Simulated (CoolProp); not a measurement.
A single-stage vapour-compression cycle with the fluid: evaporating at 285.15 K (dew point), condensing at 354.15 K (bubble point), superheat 0 K, subcooling 5 K, compressor efficiency 0.65, no pressure losses. The same conditions are run with several fluids, on thermodynamics alone (safety and materials aside).

Values from CoolProp's reference Helmholtz-energy equation of state of each fluid (R1224YDZ: Akasaka 2023; c-C4F8 (RC318): Platzer 1990; n-perfluorobutane: Gao 2022; R1234ze(Z): Akasaka 2019; R365MFC: Lemmon 2016; R134a: Tillner-Roth 1994). The equations of Platzer and Polt are older, rougher fits.

**Question.** Rank R1224YDZ, c-C4F8 (RC318), n-perfluorobutane, R1234ze(Z), R365MFC, R134a by cooling COP, highest first.

**Answer.** R1234ze(Z) (1.97), R365MFC (1.88), R1224YDZ (1.87), R134a (1.61), c-C4F8 (RC318) (1.22), n-perfluorobutane (0.764)

```tsv
fluid	pressure ratio	discharge temperature (K)	refrigerating effect (kJ/kg)	volumetric capacity (kJ/m³)
R1224YDZ	8.30	360.2	94.2	561
c-C4F8 (RC318)	6.81	354.1	34.9	640
n-perfluorobutane	6.86	354.2	16.7	311
R1234ze(Z)	7.95	373.3	128	720
R365MFC	11.1	354.2	110	229
R134a	6.07	375.1	91.0	1970
```

The compression ends wet for: c-C4F8 (RC318); n-perfluorobutane; R365MFC.
